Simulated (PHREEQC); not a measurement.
0.095 g of hydrous ferric oxide (600 m²/g; 0.2 weak and 0.005 strong sites per Fe, Dzombak-Morel constants, diffuse double layer) in 1 kg of water with 0.3 mol/kgw of an inert sodium salt and 3.1e-05 mol/kgw CdCl2, 0.00014 mol/kgw MnCl2 and 3.9e-07 mol/kgw BaCl2, at 25 °C; the pH is set by adding NaOH or the inert anion's acid. The system is closed to oxygen. CO2 from the air is kept out. No solid was allowed to form.

Base run: PHREEQC, ion-association model, wateq4f.dat. Each further column changes one thing. The table gives Cd sorbed (%).

```
pH   base  no electrostatic term (-no_edl)  background salt from 0.3 to 0.03 mol/kgw  oxide from 0.095 to 0.47 g/kgw  0.00044 mol/kgw ZnSO4 added
---  ----  -------------------------------  ----------------------------------------  ------------------------------  ---------------------------
4     0.0                              0.0                                       0.0                             0.0                          0.0
5     0.2                              0.2                                       0.2                             0.8                          0.1
5.5   1.2                              1.9                                       1.2                             5.7                          0.3
6     5.1                              7.2                                       5.1                            22.0                          0.5
7    16.5                             27.0                                      17.1                            56.0                            ?
8    60.2                             78.8                                      61.4                            94.8                          5.5
8.5  75.4                                ?                                      75.2                            99.1                          7.5
9    82.6                             93.1                                      81.4                               ?                         18.0
10   83.8                             93.6                                      80.0                           100.0                         71.2
```

Question: Complete the blanks.

Answer: 
- 7, 0.00044 mol/kgw ZnSO4 added: 2.9
- 8.5, no electrostatic term (-no_edl): 88.9
- 9, oxide from 0.095 to 0.47 g/kgw: 99.8

In at least one series the solution becomes supersaturated in solids that the run did not let form, among them Cd(OH)2.
